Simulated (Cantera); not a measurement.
## Premixed flame

A freely propagating, adiabatic, planar premixed flame of CH4 : H2 : O2 : N2 = 1 : 0.075 : 3.13 : 11 (molar parts), equivalence ratio 0.65, unburnt at 475 K and 1.01 bar; mixture-averaged transport, grid criteria slope 0.08 and curve 0.16, no radiation.

Cantera simulation using GRI-Mech 3.0 (53 species, 325 reactions); the numbers are that mechanism's predictions, not measurements. Burning velocities carry a grid error of a few per cent, more on coarse grids.

```csv
z (mm),T (K),u (m/s),x CH4,x H2,x O2,x CH2CO,x H2O2,x O
-1.42,475,0.522,0.0657,0.00510,0.206,<1e-8,3.69e-8,<1e-8
-0.947,478,0.526,0.0655,0.00536,0.206,<1e-8,4.00e-7,<1e-8
-0.710,489,0.538,0.0648,0.00567,0.205,6.14e-8,1.73e-6,<1e-8
-0.474,551,0.608,0.0613,0.00624,0.200,7.14e-7,9.27e-6,1.76e-8
-0.237,873,0.969,0.0434,0.00712,0.174,1.00e-5,2.86e-5,4.35e-6
-0.118,1206,1.34,0.0245,0.00750,0.143,3.22e-5,2.19e-5,7.41e-5
0,1536,1.72,0.00599,0.00663,0.106,4.03e-5,2.14e-6,0.000817
0.118,1681,1.87,0.000420,0.00420,0.0861,6.15e-6,6.51e-7,0.00282
0.237,1737,1.93,1.77e-5,0.00304,0.0795,3.03e-7,5.34e-7,0.00351
0.474,1804,1.99,3.95e-8,0.00238,0.0754,<1e-8,3.88e-7,0.00304
0.947,1871,2.06,<1e-8,0.00151,0.0732,<1e-8,2.45e-7,0.00187
1.89,1917,2.11,<1e-8,0.000690,0.0724,<1e-8,1.41e-7,0.000831
3.79,1940,2.13,<1e-8,0.000261,0.0722,<1e-8,8.21e-8,0.000313
```
x: mole fraction of selected species; z is measured from the peak of heat release.

The laminar burning velocity is 52.2 cm/s and the thermal thickness is 0.474 mm. The peak x(CH2CO) is 4.56e-5 and the peak x(H2O2) comes out as 2.93e-5. The peak x(O) comes out as 0.00352 and the grid points is 133.
